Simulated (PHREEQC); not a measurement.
Solution A (20 mmol/kgw TMAH and 1.8 mmol/kgw H4SiO4) is mixed with solution B (0.0023 mol HF, 0.19 mol NH4F, 8.9e-05 mol H2SiF6 and 4.6e-05 mol H3PO4 per kg of water) at 25 °C; shares are by mass of water, 1 kg in all. Oxygen is held at 0.21 atm. CO2 from the air is kept out. No solid was allowed to form.

All values are PHREEQC results (ion-association model, wateq4f.dat), not measurements.

```csv
share of solution B,pH,H2PO4- (mol/kgw),F- (mol/kgw),H3SiO4- (mol/kgw),H4SiO4 (mol/kgw)
0,12.19,0,0,0.00155,5.85e-6
0.1,10.11,3.75e-9,0.0193,0.00112,0.000507
0.2,9.14,___,0.0386,0.000289,___
0.3,8.80,1.86e-7,0.0578,0.000136,0.00115
0.4,8.56,4.05e-7,0.0771,7.23e-5,0.00104
0.5,8.34,___,0.0964,3.89e-5,0.000905
0.6,8.12,1.48e-6,___,1.97e-5,0.000754
0.7,7.85,2.97e-6,0.135,___,0.000594
0.8,7.41,___,0.154,2.29e-6,0.000429
0.9,6.29,3.21e-5,0.172,4.63e-8,0.000113
1,5.13,4.50e-5,0.189,2.67e-14,9.32e-10
```

**Question.** Some entries are withheld; supply them.

**Answer.** 
- 0.2, H2PO4- (mol/kgw): 6.25e-8
- 0.2, H4SiO4 (mol/kgw): 0.00117
- 0.5, H2PO4- (mol/kgw): 7.82e-7
- 0.6, F- (mol/kgw): 0.116
- 0.7, H3SiO4- (mol/kgw): 8.48e-6
- 0.8, H2PO4- (mol/kgw): 7.76e-6

Along this series the solution becomes supersaturated in solids that the run did not let form, among them Quartz. (CH3)4N+ isn't in the database: it is added as a free cation with an ion size of 4 Å. H3PO4, which wateq4f.dat lacks, is added to it with the constant of phreeqc.dat. SiF6-2 is the database's only silicon fluoride.
